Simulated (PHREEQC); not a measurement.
Part of a PHREEQC output (Pitzer model, pitzer.dat) (species under 1e-09 mol/kgw left out):

```
Initial solution 1.

-----------------------------Solution composition------------------------------

	Elements           Molality       Moles

	Ca                5.763e-03   5.763e-03
	Cl                9.731e-02   9.731e-02
	K                 2.660e-06   2.660e-06
	Mg                1.629e-02   1.629e-02
	Na                7.960e-02   7.960e-02
	S(6)              7.172e-02   7.172e-02

----------------------------Description of solution----------------------------

                                       pH  =   2.850
                                       pe  =   4.000
    Specific Conductance (µS/cm,  15°C)  = 13611
                        Density (g/cm³)  =   1.00950
                               Volume (L)  =   1.00327
                        Activity of water  =   0.996
                 Ionic strength (mol/kgw)  =   2.741e-01
                       Mass of water (kg)  =   1.000e+00
                 Total alkalinity (eq/kg)  =  -3.998e-03
                       Temperature (°C)  =  15.00
                  Electrical balance (eq)  =  -1.130e-01
 Percent error, 100*(Cat-|An|)/(Cat+|An|)  = -31.01
                               Iterations  =   9
                         Gamma iterations  =   3
                      Osmotic coefficient  =   0.80083
                         Density of water  =   0.99910
                                  Total H  = 1.110164e+02
                                  Total O  = 5.579311e+01

----------------------------Distribution of species----------------------------

                                                    MacInnes  MacInnes
                                MacInnes       Log       Log       Log    mole V
   Species          Molality    Activity  Molality  Activity     Gamma  cm³/mol

   H+              2.057e-03   1.413e-03    -2.687    -2.850    -0.163      0.00
   H2O             5.551e+01   9.961e-01     1.744    -0.002     0.000     18.03
Ca            5.763e-03
   Ca+2            5.763e-03   1.111e-03    -2.239    -2.954    -0.715    -17.36
Cl            9.731e-02
   Cl-             9.731e-02   6.747e-02    -1.012    -1.171    -0.159     18.10
K             2.660e-06
   K+              2.660e-06   1.817e-06    -5.575    -5.741    -0.165      9.02
Mg            1.629e-02
   Mg+2            1.629e-02   3.840e-03    -1.788    -2.416    -0.628    -20.51
Na            7.960e-02
   Na+             7.960e-02   5.621e-02    -1.099    -1.250    -0.151     -1.41
S(6)          7.172e-02
   SO4-2           6.978e-02   1.332e-02    -1.156    -1.875    -0.719     15.44
   HSO4-           1.942e-03   1.364e-03    -2.712    -2.865    -0.153     39.86

------------------------------Saturation indices-------------------------------

  Phase               SI** log IAP   log K(288 K,   1 atm)

  Arcanite        -11.33    -13.36   -2.02  K2SO4
  Bischofite       -9.49     -4.77    4.72  MgCl2:6H2O
  Brucite         -14.40    -25.41  -11.00  Mg(OH)2
  Carnallite      -16.05    -11.68    4.37  KMgCl3:6H2O
  Epsomite         -2.38     -4.30   -1.93  MgSO4:7H2O
  Glaserite       -18.27    -22.22   -3.95  NaK3(SO4)2
  Glauberite       -3.93     -9.21   -5.28  Na2Ca(SO4)2
  Goergeyite       -7.50    -37.51  -30.00  K2Ca5(SO4)6H2O
  Gypsum           -0.23     -4.83   -4.60  CaSO4:2H2O
  H2O(g)           -1.77     -0.00    1.77  H2O
  Halite           -3.98     -2.42    1.56  NaCl
  Hexahydrite      -2.76     -4.30   -1.54  MgSO4:6H2O
  Kainite         -11.01    -11.21   -0.19  KMgClSO4:3H2O
  Kieserite        -4.18     -4.29   -0.11  MgSO4:H2O
  Leonhardite      -3.41     -4.30   -0.89  MgSO4:4H2O
  Leonite         -13.68    -17.65   -3.98  K2Mg(SO4)2:4H2O
  MgCl2_2H2O      -20.18     -4.76   15.42  MgCl2:2H2O
  MgCl2_4H2O      -11.94     -4.76    7.18  MgCl2:4H2O
  Mirabilite       -2.69     -4.39   -1.71  Na2SO4:10H2O
  Misenite        -65.35    -76.15  -10.81  K8H6(SO4)7
  Pentahydrite     -3.01     -4.30   -1.28  MgSO4:5H2O
  Polyhalite      -13.57    -27.31  -13.74  K2MgCa2(SO4)4:2H2O
  Portlandite     -20.75    -25.94   -5.19  Ca(OH)2
  Schoenite       -13.33    -17.66   -4.33  K2Mg(SO4)2:6H2O
  Sylvite          -7.69     -6.91    0.78  KCl
  Syngenite       -11.96    -18.19   -6.23  K2Ca(SO4)2:H2O
  Thenardite       -4.12     -4.38   -0.25  Na2SO4

**For a gas, SI = log10(fugacity). Fugacity = pressure * phi / 1 atm.
  For ideal gases, phi = 1.
```

**Question.** What share of the S does its main species hold, and what mean charge does dissolved S carry?

**Answer.** SO4-2 holds 97 % of the S; over all its species the charge per S is -1.97.

Precipitation was switched off in this run. Rows of some solids may be left out of the saturation table. The pe isn't typed and stays at its default of 4, so the indices of metals, sulfur and redox gases mean little. Solids whose constants lack an enthalpy keep their 25 °C log K in the table.
